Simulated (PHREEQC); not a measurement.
LiOH is added in steps, without added water, to 1 kg of water holding 0.0046 mol HF, 7.5e-05 mol KF and 0.00086 mol (NH4)2SiF6, at 35 °C. O2 is buffered at 0.21 atm. The system is closed to CO2. Only these solids could form: SiO2(a).

Base run: PHREEQC, ion-association model, wateq4f.dat. Each further column changes one thing. The table gives HF (mol/kgw).

| LiOH added (mol) | base | (NH4)2SiF6 left out | diluted 100-fold with water | diluted 5-fold with water | no solid may form |
|---|---|---|---|---|---|
| 0 | 0.00332 | 0.00319 | 1.08e-5 | ___ | 0.00332 |
| 0.001833 | 0.00236 | 0.00218 | ___ | 3.49e-9 | 0.00236 |
| 0.003667 | 0.00135 | 0.000789 | 1.02e-12 | ___ | 0.00135 |
| 0.0055 | 0.000752 | 1.92e-10 | 6.74e-13 | 2.15e-11 | 0.000752 |
| 0.007333 | 0.000360 | ___ | 5.03e-13 | 1.39e-11 | 0.000360 |
| 0.009167 | 1.39e-8 | 3.78e-11 | ___ | ___ | 1.39e-8 |
| 0.011 | 6.36e-10 | 2.70e-11 | 3.33e-13 | 8.18e-12 | 6.36e-10 |

Some entries are withheld; supply them.


- 0, diluted 5-fold with water: 0.000963
- 0.001833, diluted 100-fold with water: 2.11e-12
- 0.003667, diluted 5-fold with water: 4.67e-11
- 0.007333, (NH4)2SiF6 left out: 6.32e-11
- 0.009167, diluted 100-fold with water: 4.01e-13
- 0.009167, diluted 5-fold with water: 1.03e-11

SiF6-2 is the database's only silicon fluoride.
